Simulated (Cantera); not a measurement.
Standard-state values (1 bar) from the NASA 1993 polynomials, evaluated with Cantera. Values are per mole of reaction as written; species without (g) are pure solids or liquids, kept so even where they would boil at 1 bar. ZrN: taken at fixed stoichiometry.

N2(g) + 2 ZrO2 ⇌ 2 ZrN + 4 O(g)

```tsv
T (K)	ΔH° (kJ)	ΔS° (J/K)	ΔG° (kJ)	log10 K	condensed phases
923	2468.9	445.8	2057.4	-116.43	ZrO2(monoclinic), ZrN(s)
1123	2469.9	446.7	1968.2	-91.54	ZrO2(monoclinic), ZrN(s)
1323	___	___	___	___	ZrO2(monoclinic), ZrN(s)
1523	___	___	___	___	ZrO2(tetragonal), ZrN(s)
1723	___	___	___	___	ZrO2(tetragonal), ZrN(s)
1923	2465.7	443.4	1613.0	-43.81	ZrO2(tetragonal), ZrN(s)
2123	2469.6	445.4	1524.1	-37.50	ZrO2(tetragonal), ZrN(s)
2323	2474.0	447.3	1434.8	-32.26	ZrO2(tetragonal), ZrN(s)
2523	___	___	___	___	ZrO2(tetragonal), ZrN(s)
2723	2484.3	451.4	1255.1	-24.08	ZrO2(s), ZrN(s)
```

**Question.** Fill in the missing entries.

**Answer.** 
- 1323, ΔH° (kJ): 2470.5
- 1323, ΔS° (J/K): 447.3
- 1323, ΔG° (kJ): 1878.8
- 1323, log10 K: -74.18
- 1523, ΔH° (kJ): 2459.5
- 1523, ΔS° (J/K): 439.8
- 1523, ΔG° (kJ): 1789.6
- 1523, log10 K: -61.38
- 1723, ΔH° (kJ): 2462.3
- 1723, ΔS° (J/K): 441.6
- 1723, ΔG° (kJ): 1701.5
- 1723, log10 K: -51.58
- 2523, ΔH° (kJ): 2478.9
- 2523, ΔS° (J/K): 449.4
- 2523, ΔG° (kJ): 1345.2
- 2523, log10 K: -27.85
